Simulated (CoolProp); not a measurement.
A single-stage vapour-compression cycle with the fluid: evaporating at 230.15 K (dew point), condensing at 251.15 K (bubble point), superheat 10 K, subcooling 8 K, compressor efficiency 0.7, no pressure losses. The same conditions are run with several fluids, on thermodynamics alone (safety and materials aside).

Model: reference Helmholtz-energy equation of state of each fluid (sulfur dioxide: Gao 2016; R13: Platzer 1990; hydrogen chloride: Thol 2018; vinyl chloride: Thol 2022; dimethyl ether: Wu 2011; R1234ze(E): Thol 2016), in CoolProp. The equations of Platzer and Polt are older, rougher fits.

### Question
Rank sulfur dioxide, R13, hydrogen chloride, vinyl chloride, dimethyl ether, R1234ze(E) by cooling COP, highest first.

### Answer
R1234ze(E) (7.47), dimethyl ether (7.33), vinyl chloride (7.21), R13 (7.07), sulfur dioxide (6.96), hydrogen chloride (6.84)

```tsv
fluid	pressure ratio	discharge temperature (K)	refrigerating effect (kJ/kg)	volumetric capacity (kJ/m³)
sulfur dioxide	3.19	334.9	406	236
R13	1.99	275.1	121	3870
hydrogen chloride	2.02	309.7	379	5220
vinyl chloride	2.80	303.9	367	297
dimethyl ether	2.68	289.1	470	470
R1234ze(E)	2.84	274.6	200	363
```
